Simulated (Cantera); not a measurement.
Cantera with NASA thermochemical tables; ideal gases at 1 bar, condensed phases pure. Values are per mole of reaction as written; species without (g) are pure solids or liquids, kept so even where they would boil at 1 bar. NbO: taken at fixed stoichiometry.

Between 900 and 2700 K, where is each reaction favourable under standard conditions?
- 2 NO2(g) + 3 H2(g) + 4 NbO ⇌ 2 NH3(g) + 4 NbO2(g)


- 2 NO2(g) + 3 H2(g) + 4 NbO ⇌ 2 NH3(g) + 4 NbO2(g): ΔG° is 369 kJ at 900 K and -82 kJ at 2700 K; it changes sign between 2100 and 2300 K. ΔH° is 187 kJ and ΔS° 99 J/K at 2700 K.
